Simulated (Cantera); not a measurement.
A perfectly stirred reactor is fed with 0.511 % C₂H₄, 3.08 % O₂, 96.4 % N₂, equivalence ratio 0.50, at 12.8 atm; it is held at 950 K, and followed from long to short residence time.

Cantera simulation using GRI-Mech 3.0 (53 species, 325 reactions); the numbers are that mechanism's predictions, not measurements. GRI-Mech 3.0 was tuned for natural gas; its chemistry of ethylene as a main component is partial and can be far from experiment. The pressure lies above the range GRI-Mech 3.0 was tuned for (to about 10 atm).

x: mole fraction; the columns are a selection and need not sum to one.

| τ (s) | x C₂H₄ | x O₂ | x NO₂ | x CO₂ | x C₂H₆ | x H₂ | x CH₂ |
|---|---|---|---|---|---|---|---|
| 10 | 6.73e-5 | 0.0161 | 3.79e-10 | 0.00939 | 5.39e-9 | 1.14e-6 | <1e-12 |
| 4.0 | (withheld) | 0.0164 | 1.50e-10 | 0.00889 | (withheld) | (withheld) | 1.07e-12 |
| 1.6 | (withheld) | 0.0170 | 5.72e-11 | (withheld) | (withheld) | (withheld) | 2.46e-12 |
| 0.63 | 0.000329 | 0.0178 | 2.21e-11 | 0.00695 | 3.33e-8 | 1.37e-5 | 5.43e-12 |
| 0.25 | 0.000572 | 0.0191 | 9.60e-12 | 0.00539 | 6.57e-8 | 2.78e-5 | 1.11e-11 |
| 0.098 | 0.000996 | 0.0209 | 4.84e-12 | 0.00357 | 1.30e-7 | 4.89e-5 | 2.09e-11 |
| 0.039 | 0.00168 | 0.0231 | 2.58e-12 | 0.00189 | 2.34e-7 | 6.80e-5 | 3.37e-11 |
| 0.015 | 0.00275 | 0.0259 | 1.13e-12 | 0.000646 | 3.50e-7 | 6.61e-5 | 4.15e-11 |
| 0.0061 | 0.00395 | 0.0285 | <1e-12 | 0.000115 | 3.54e-7 | 3.52e-5 | 2.92e-11 |
| 0.0024 | 0.00483 | 0.0303 | <1e-12 | 5.21e-6 | 1.67e-7 | 5.93e-6 | 7.29e-12 |

Complete the blanks.


- 4.0, x C₂H₄: 0.000112
- 4.0, x C₂H₆: 9.59e-9
- 4.0, x H₂: 2.64e-6
- 1.6, x C₂H₄: 0.000190
- 1.6, x CO₂: 0.00811
- 1.6, x C₂H₆: 1.75e-8
- 1.6, x H₂: 6.09e-6
